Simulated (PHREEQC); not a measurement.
Predominance of Cd at 25 °C: total Cd 3e-05 mol/kgw, Cl 0.0006, in an inert sodium salt; pH is set by adding NaOH or an inert acid, and the ionic strength runs from 0.10 to 0.63 mol/kgw over the map. No CO2 enters from the air. The second axis is log10 of total C(4) in mol/kgw; Cd is present as Cd, under 0.21 atm of O2. Solids allowed: Cd(OH)2, Otavite, CdOHCl. Others were left out.  Each point names the form that holds most of the Cd.

Model: ion-association model, wateq4f.dat, run in PHREEQC.

```
log total C(4) | pH from 1 to 13 in steps of 0.75
    -1 | AAAAAAABBBBBBBBCC
 -1.42 | AAAAAAABBBBBBBBCC
 -1.83 | AAAAAAABBBBBBBBCC
 -2.25 | AAAAAAABBBBBBBCCC
 -2.67 | AAAAAAAABBBBBBCCC
 -3.08 | AAAAAAAABBBBBBCCC
  -3.5 | AAAAAAAAABBBBBCCC
 -3.92 | AAAAAAAAABBBBCCCC
 -4.33 | AAAAAAAAAABBBCCCC
 -4.75 | AAAAAAAAAAABCCCCC
 -5.17 | AAAAAAAAAAAACCCCC
 -5.58 | AAAAAAAAAAAACCCCC
    -6 | AAAAAAAAAAAACCCCC
```

Key: A = Cd+2, B = Otavite (solid), C = Cd(OH)2 (solid).

Phases and species missing from the database can't appear, and slow reactions may keep a real system off this map.
